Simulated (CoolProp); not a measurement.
The fluid at 298.15 K and 0.226 MPa flows at 0.059 m/s in a round tube of 20 mm bore and 0.25 µm roughness, fully developed (64/Re and Nu = 3.66 if laminar; Colebrook and Gnielinski if turbulent). The same conditions are run with several fluids, on thermodynamics alone (safety and materials aside).

The numbers come from the reference Helmholtz-energy equation of state of each fluid (CF4 (R14): Platzer 1990; R143a: Lemmon and Jacobsen 2000; dry air: Lemmon 2000; CHF3 (R23): Penoncello 2003; ammonia: Gao 2020) in CoolProp. The equations of Platzer and Polt are older, rougher fits. Blends and air are pseudo-pure fits.

Question: Rank CF4 (R14), R143a, dry air, CHF3 (R23), ammonia by Reynolds number, highest first.

Answer: R143a (844), CF4 (R14) (552), CHF3 (R23) (514), ammonia (187), dry air (169)

| fluid | Darcy friction factor | pressure drop (Pa/m) | heat-transfer coefficient (W/(m² K)) | mass flow (kg/h) |
|---|---|---|---|---|
| CF4 (R14) | 0.116 | 0.0817 | 2.94 | 0.540 |
| R143a | 0.0758 | 0.0526 | 2.74 | 0.532 |
| dry air | 0.379 | 0.0872 | 4.81 | 0.176 |
| CHF3 (R23) | 0.125 | 0.0704 | 2.53 | 0.433 |
| ammonia | 0.343 | 0.0475 | 4.59 | 0.106 |

Transport values come from each fluid's own correlations; those of CF4 (R14), R143a are estimates that may be off by 10 % or more.
